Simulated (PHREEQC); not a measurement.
PHREEQC input (ion-association model, phreeqc.dat):

```
SOLUTION_MASTER_SPECIES
  Tma  Tma+  0  Tma  74.145  # tetramethylammonium, taken as a free cation
SOLUTION_SPECIES
  Tma+ = Tma+
    -log_k 0
    -gamma 4.0 0
SOLUTION 1
  temp 25
  units mmol/kgw
  pH 7 charge
  Cl 8.5
  N(-3) 8.5
  C(4) 11
  Na 22
  Tma 1.9
END
```

Output (species under 1e-08 mol/kgw left out):

```
Initial solution 1.

-----------------------------Solution composition------------------------------

	Elements           Molality       Moles

	C(4)              1.100e-02   1.100e-02
	Cl                8.500e-03   8.500e-03
	N(-3)             8.500e-03   8.500e-03
	Na                2.200e-02   2.200e-02
	Tma               1.900e-03   1.900e-03

----------------------------Description of solution----------------------------

                                       pH  =  10.061      Charge balance
                                       pe  =   4.000
    Specific Conductance (µS/cm,  25°C)  = 2390
                        Density (g/cm³)  =   0.99836
                               Volume (L)  =   1.00340
                        Activity of water  =   0.999
                 Ionic strength (mol/kgw)  =   2.879e-02
                       Mass of water (kg)  =   1.000e+00
                 Total alkalinity (eq/kg)  =   2.390e-02
                       Total CO2 (mol/kg)  =   1.100e-02
                       Temperature (°C)  =  25.00
                  Electrical balance (eq)  =  -6.070e-12
 Percent error, 100*(Cat-|An|)/(Cat+|An|)  =  -0.00
                               Iterations  =   7
                                  Total H  = 1.110448e+02
                                  Total O  = 5.553935e+01

----------------------------Distribution of species----------------------------

                                               Log       Log       Log    mole V
   Species          Molality    Activity  Molality  Activity     Gamma  cm³/mol

   OH-             1.376e-04   1.165e-04    -3.861    -3.934    -0.072     -3.95
   H2O             5.551e+01   9.991e-01     1.744    -0.000     0.000     18.07
C(4)          1.100e-02
   HCO3-           5.377e-03   4.613e-03    -2.269    -2.336    -0.067     24.88
   CO3-2           4.599e-03   2.492e-03    -2.337    -2.603    -0.266     -4.74
   NaCO3-          9.768e-04   8.322e-04    -3.010    -3.080    -0.070     -0.77
   NaHCO3          4.621e-05   4.652e-05    -4.335    -4.332     0.003      1.80
   CO2             8.952e-07   9.012e-07    -6.048    -6.045     0.003     34.43
Cl            8.500e-03
   Cl-             8.500e-03   7.210e-03    -2.071    -2.142    -0.071     18.20
N(-3)         8.500e-03
   NH3             7.187e-03   7.235e-03    -2.143    -2.141     0.003     24.42
   NH4+            1.313e-03   1.102e-03    -2.882    -2.958    -0.076     18.07
Na            2.200e-02
   Na+             2.098e-02   1.793e-02    -1.678    -1.746    -0.068     -1.28
   NaCO3-          9.768e-04   8.322e-04    -3.010    -3.080    -0.070     -0.77
   NaHCO3          4.621e-05   4.652e-05    -4.335    -4.332     0.003      1.80
Tma           1.900e-03
   Tma+            1.900e-03   1.614e-03    -2.721    -2.792    -0.071     (0)

------------------------------Saturation indices-------------------------------

  Phase               SI** log IAP   log K(298 K,   1 atm)

  CO2(g)           -4.58     -6.05   -1.47  CO2
  H2(g)           -28.17    -31.27   -3.10  H2
  H2O(g)           -1.50     -0.00    1.50  H2O
  Halite           -5.46     -3.89    1.57  NaCl
  NH3(g)           -3.94     -2.14    1.80  NH3
  O2(g)           -26.94    -29.83   -2.89  O2

**For a gas, SI = log10(fugacity). Fugacity = pressure * phi / 1 atm.
  For ideal gases, phi = 1.
```

Precipitation was switched off in this run. (CH3)4N+ isn't in the database: it is added as a free cation with an ion size of 4 Å. Rows of some solids may be left out of the saturation table. The pe isn't typed and stays at its default of 4, so the indices of metals, sulfur and redox gases mean little. The printed conductance leaves out ions that have no diffusion coefficient in the database.
